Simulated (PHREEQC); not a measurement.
A solution holds 63 mmol/kgw HNO3, 0.01 mmol/kgw Na2SiF6 and 6 mmol/kgw KH2PO4, at 69 °C. Closed to the air; pH follows from the charge balance.

The numbers come from PHREEQC with the ion-association model, phreeqc.dat.

Problem. Give the saturation index SI = log(IAP/K) of SiO2(a) (SiO2), Chalcedony (SiO2), Quartz (SiO2), before anything precipitates. Which could form?

Solution. SiO2(a) -2.60; Chalcedony -1.89; Quartz -1.58. All of them are undersaturated. (pH 1.32.)

Constants without temperature data keep their 25 °C values here. SiF6-2 is the database's only silicon fluoride.
